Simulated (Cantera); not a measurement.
Charge: 1 mol SiO2, a varied amount of C, 2.7 mol CO, equilibrated at 13300 Pa.

Cantera equilibrium calculation (NASA polynomials, part measured and part estimated; ideal gas, pure solids and liquids). Candidate condensed phases: C, Si, SiC, SiO2; 20 gas species. Mutual solubility and eutectic melting of coexisting phases are not modelled. The tables hold silica as quartz up to 1696 K and as liquid above; real silica turns to tridymite and cristobalite and melts near 1996 K. Rates play no part.

Task: What condenses at these points (T in K, n(C) in mol): (1648, 2.3); (1348, 1.8); (1848, 0.87); (2248, 0.39); (1848, 1.8); (2348, 0.87); (1548, 1.8); (2248, 2.3)?

Result: 
| T (K) | n(C) in mol | condensed phases | Si condensed (%) |
|---|---|---|---|
| 1648 | 2.3 | SiC + SiO2 | 97.6 |
| 1348 | 1.8 | C + SiO2 | 100.0 |
| 1848 | 0.87 | SiO2 | 13.0 |
| 2248 | 0.39 | SiO2 | 53.9 |
| 1848 | 1.8 | SiC | 40.0 |
| 2348 | 0.87 | gas only | 0.0 |
| 1548 | 1.8 | C + SiO2 | 99.9 |
| 2248 | 2.3 | SiC | 64.6 |
